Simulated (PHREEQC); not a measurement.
PHREEQC input (ion-association model, wateq4f.dat):

```
SOLUTION 1
  temp 68
  units mol/kgw
  pH 7 charge
  N(-3) 0.0074
  Si 0.0025
  Na 0.005
END
```

Output (species under 1e-08 mol/kgw left out):

```
Initial solution 1.

-----------------------------Solution composition------------------------------

	Elements           Molality       Moles

	N(-3)             7.400e-03   7.400e-03
	Na                5.000e-03   5.000e-03
	Si                2.500e-03   2.500e-03

----------------------------Description of solution----------------------------

                                       pH  =  10.260      Charge balance
                                       pe  =   4.000
                        Activity of water  =   1.000
                 Ionic strength (mol/kgw)  =   5.086e-03
                       Mass of water (kg)  =   1.000e+00
                 Total alkalinity (eq/kg)  =   1.240e-02
                       Temperature (°C)  =  68.00
                  Electrical balance (eq)  =   1.175e-14
 Percent error, 100*(Cat-|An|)/(Cat+|An|)  =   0.00
                               Iterations  =   8
                                  Total H  = 1.110452e+02
                                  Total O  = 5.551898e+01

----------------------------Distribution of species----------------------------

                                               Log       Log       Log    mole V
   Species          Molality    Activity  Molality  Activity     Gamma  cm³/mol

   OH-             2.765e-03   2.542e-03    -2.558    -2.595    -0.037     (0)
   H2O             5.551e+01   9.997e-01     1.744    -0.000     0.000     18.40
N(-3)         7.400e-03
   NH3             7.345e-03   7.345e-03    -2.134    -2.134     0.000     (0)
   NH4+            5.501e-05   5.062e-05    -4.260    -4.296    -0.036     (0)
Na            5.000e-03
   Na+             5.000e-03   4.605e-03    -2.301    -2.337    -0.036     (0)
Si            2.500e-03
   H3SiO4-         2.228e-03   2.050e-03    -2.652    -2.688    -0.036     (0)
   H4SiO4          2.411e-04   2.414e-04    -3.618    -3.617     0.001     (0)
   H2SiO4-2        3.078e-05   2.228e-05    -4.512    -4.652    -0.140     (0)

------------------------------Saturation indices-------------------------------

  Phase               SI** log IAP   log K(341 K,   1 atm)

  Chalcedony       -0.50     -3.62   -3.12  SiO2
  Cristobalite     -0.54     -3.62   -3.08  SiO2
  H2(g)           -28.52    -31.83   -3.31  H2
  H2O(g)           -0.54     -0.00    0.54  H2O
  NH3(g)           -3.15     -2.13    1.02  NH3
  O2(g)           -13.50    -16.59   -3.08  O2
  Quartz           -0.19     -3.62   -3.43  SiO2
  Silicagel        -1.01     -3.62   -2.61  SiO2
  SiO2(a)          -1.21     -3.62   -2.40  SiO2

**For a gas, SI = log10(fugacity). Fugacity = pressure * phi / 1 atm.
  For ideal gases, phi = 1.
```

This is a speciation only: nothing precipitates in the calculation. At this temperature some constants are extrapolated from 25 °C, and those without enthalpy data are left unchanged. Rows of some solids may be left out of the saturation table. The pe isn't typed and stays at its default of 4, so the indices of metals, sulfur and redox gases mean little. Solids whose constants lack an enthalpy keep their 25 °C log K in the table.
